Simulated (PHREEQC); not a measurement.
0.22 g of hydrous ferric oxide (600 m²/g; 0.2 weak and 0.005 strong sites per Fe, Dzombak-Morel constants, diffuse double layer) in 1 kg of water with 0.05 mol/kgw of an inert sodium salt and 0.024 mmol/kgw NaF and 0.00063 mmol/kgw NaAsO2, at 25 °C; the pH is set by adding NaOH or the inert anion's acid. The system is closed to oxygen. CO2 from the air is kept out. No solid was allowed to form.

Base run: PHREEQC, ion-association model, wateq4f.dat. Each further column changes one thing. The table gives As sorbed (%).

```json
[
 {"pH": "3", "base": "80.5", "no electrostatic term (-no_edl)": "0.7", "background salt from 0.05 to 0.005 mol/kgw": "95.3", "oxide from 0.22 to 1.1 g/kgw": "95.7", "0.00029 mol/kgw PbCl2 added": "80.3"},
 {"pH": "3.67", "base": "93.6", "no electrostatic term (-no_edl)": "3.0", "background salt from 0.05 to 0.005 mol/kgw": "97.8", "oxide from 0.22 to 1.1 g/kgw": "98.7", "0.00029 mol/kgw PbCl2 added": "93.5"},
 {"pH": "4.33", "base": "97.2", "no electrostatic term (-no_edl)": "___", "background salt from 0.05 to 0.005 mol/kgw": "98.5", "oxide from 0.22 to 1.1 g/kgw": "99.5", "0.00029 mol/kgw PbCl2 added": "97.2"},
 {"pH": "5", "base": "98.3", "no electrostatic term (-no_edl)": "39.6", "background salt from 0.05 to 0.005 mol/kgw": "98.8", "oxide from 0.22 to 1.1 g/kgw": "99.7", "0.00029 mol/kgw PbCl2 added": "98.3"},
 {"pH": "5.67", "base": "98.7", "no electrostatic term (-no_edl)": "75.1", "background salt from 0.05 to 0.005 mol/kgw": "98.9", "oxide from 0.22 to 1.1 g/kgw": "99.8", "0.00029 mol/kgw PbCl2 added": "98.5"},
 {"pH": "6.33", "base": "98.9", "no electrostatic term (-no_edl)": "___", "background salt from 0.05 to 0.005 mol/kgw": "98.9", "oxide from 0.22 to 1.1 g/kgw": "99.8", "0.00029 mol/kgw PbCl2 added": "98.1"},
 {"pH": "7.67", "base": "99.0", "no electrostatic term (-no_edl)": "98.8", "background salt from 0.05 to 0.005 mol/kgw": "98.9", "oxide from 0.22 to 1.1 g/kgw": "99.8", "0.00029 mol/kgw PbCl2 added": "___"},
 {"pH": "8.33", "base": "98.8", "no electrostatic term (-no_edl)": "98.8", "background salt from 0.05 to 0.005 mol/kgw": "98.8", "oxide from 0.22 to 1.1 g/kgw": "99.8", "0.00029 mol/kgw PbCl2 added": "86.3"},
 {"pH": "9", "base": "98.1", "no electrostatic term (-no_edl)": "96.9", "background salt from 0.05 to 0.005 mol/kgw": "98.2", "oxide from 0.22 to 1.1 g/kgw": "___", "0.00029 mol/kgw PbCl2 added": "___"},
 {"pH": "9.67", "base": "94.9", "no electrostatic term (-no_edl)": "80.0", "background salt from 0.05 to 0.005 mol/kgw": "95.5", "oxide from 0.22 to 1.1 g/kgw": "98.9", "0.00029 mol/kgw PbCl2 added": "38.8"},
 {"pH": "10.33", "base": "81.4", "no electrostatic term (-no_edl)": "28.0", "background salt from 0.05 to 0.005 mol/kgw": "84.5", "oxide from 0.22 to 1.1 g/kgw": "95.6", "0.00029 mol/kgw PbCl2 added": "24.9"},
 {"pH": "11", "base": "44.0", "no electrostatic term (-no_edl)": "___", "background salt from 0.05 to 0.005 mol/kgw": "___", "oxide from 0.22 to 1.1 g/kgw": "79.7", "0.00029 mol/kgw PbCl2 added": "11.6"}
]
```

### Question
What belongs in the gaps?

### Answer

- 4.33, no electrostatic term (-no_edl): 12.4
- 6.33, no electrostatic term (-no_edl): 92.7
- 7.67, 0.00029 mol/kgw PbCl2 added: 93.9
- 9, oxide from 0.22 to 1.1 g/kgw: 99.6
- 9, 0.00029 mol/kgw PbCl2 added: 64.7
- 11, no electrostatic term (-no_edl): 24.0
- 11, background salt from 0.05 to 0.005 mol/kgw: 53.1

The oxide is taken as insoluble; below pH 4 it would dissolve. In at least one series the solution becomes supersaturated in solids that the run did not let form, among them Pb(OH)2.
